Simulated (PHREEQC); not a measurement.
NaOH is added in steps, without added water, to 1 kg of water holding 0.0036 mol SrCl2, 0.0027 mol Na2SO4 and 0.0046 mol NaCl, at 25 °C. Oxygen alone is held at its pressure in air (log pO2 = -0.68). No CO2 enters from the air. Only these solids could form: Celestite, Halite.

Base run: PHREEQC, ion-association model, phreeqc.dat. Each further column changes one thing. The table gives Celestite (mol).

```json
[
 {"NaOH added (mol)": "0", "base": "0.00222", "Davies equation for every ion": "0.00221", "all activity coefficients set to 1": "0.00245", "Debye-Hückel limiting law": "0.00215"},
 {"NaOH added (mol)": "0.00225", "base": "0.00220", "Davies equation for every ion": "0.00219", "all activity coefficients set to 1": "0.00245", "Debye-Hückel limiting law": "[?]"},
 {"NaOH added (mol)": "0.0045", "base": "0.00218", "Davies equation for every ion": "0.00216", "all activity coefficients set to 1": "0.00244", "Debye-Hückel limiting law": "0.00208"},
 {"NaOH added (mol)": "0.0075", "base": "0.00215", "Davies equation for every ion": "0.00213", "all activity coefficients set to 1": "0.00244", "Debye-Hückel limiting law": "[?]"},
 {"NaOH added (mol)": "0.00975", "base": "0.00213", "Davies equation for every ion": "0.00211", "all activity coefficients set to 1": "0.00243", "Debye-Hückel limiting law": "0.00199"},
 {"NaOH added (mol)": "0.012", "base": "0.00211", "Davies equation for every ion": "0.00209", "all activity coefficients set to 1": "0.00243", "Debye-Hückel limiting law": "[?]"},
 {"NaOH added (mol)": "0.01425", "base": "0.00209", "Davies equation for every ion": "0.00207", "all activity coefficients set to 1": "0.00242", "Debye-Hückel limiting law": "[?]"},
 {"NaOH added (mol)": "0.0165", "base": "0.00207", "Davies equation for every ion": "0.00205", "all activity coefficients set to 1": "0.00242", "Debye-Hückel limiting law": "0.00188"},
 {"NaOH added (mol)": "0.0195", "base": "0.00204", "Davies equation for every ion": "0.00202", "all activity coefficients set to 1": "0.00241", "Debye-Hückel limiting law": "0.00183"},
 {"NaOH added (mol)": "0.02175", "base": "0.00202", "Davies equation for every ion": "0.00200", "all activity coefficients set to 1": "0.00241", "Debye-Hückel limiting law": "0.00180"},
 {"NaOH added (mol)": "0.024", "base": "0.00201", "Davies equation for every ion": "0.00198", "all activity coefficients set to 1": "0.00241", "Debye-Hückel limiting law": "[?]"}
]
```

Q: Fill in the missing entries.

A: 
- 0.00225, Debye-Hückel limiting law: 0.00212
- 0.0075, Debye-Hückel limiting law: 0.00203
- 0.012, Debye-Hückel limiting law: 0.00196
- 0.01425, Debye-Hückel limiting law: 0.00192
- 0.024, Debye-Hückel limiting law: 0.00176
